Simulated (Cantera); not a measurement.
Charge: 1 mol Si, a varied amount of HBr, equilibrated at 1223 K and 10.0 mbar.

Points: n(HBr) (mol) = 1.7, 2.5, 3.6, 5.2, 7.5, 11, 16.

Cantera's Mixture.equilibrate('TP', solver="vcs", rtol=1e-11, max_steps=5000) on the NASA tables stopped like this:

```
ERROR: FAILURE its = 5001!

*******************************************************************************
CanteraError thrown by MultiPhase::equilibrate:
VCS solver failed. Return code: -1
*******************************************************************************
```

Question: What got this run through?

Answer: This is not unique; one that fits is The failure is numerical, not chemical. The same input converged with solver="gibbs", rtol=1e-10, max_steps=50000, and the result passed a check of the equilibrium conditions:
```
log10 of partial pressures in bar; condensed amounts in mol
    n(HBr)       HBr        H2     SiBr2     SiBr4     SiBr3    SiHBr3    Si(cr)
       1.7    -2.671    -2.334    -2.775    -2.883    -3.720    -4.276    0.5207
       2.5    -2.671    -2.334    -2.775    -2.883    -3.720    -4.276    0.2951
       3.6    -2.659    -2.336    -2.792    -2.875    -3.724    -4.281         0
       5.2    -2.413    -2.411    -3.287    -2.801    -3.935    -4.529         0
       7.5    -2.249    -2.546    -3.836    -2.887    -4.252    -4.914         0
        11    -2.151    -2.714    -4.349    -3.037    -4.584    -5.330         0
        16    -2.097    -2.881    -4.786    -3.199    -4.883    -5.712         0
```

The gas is ideal and each condensed phase is pure. The tables' values for SiBr3 are old estimates; treat these amounts as uncertain.
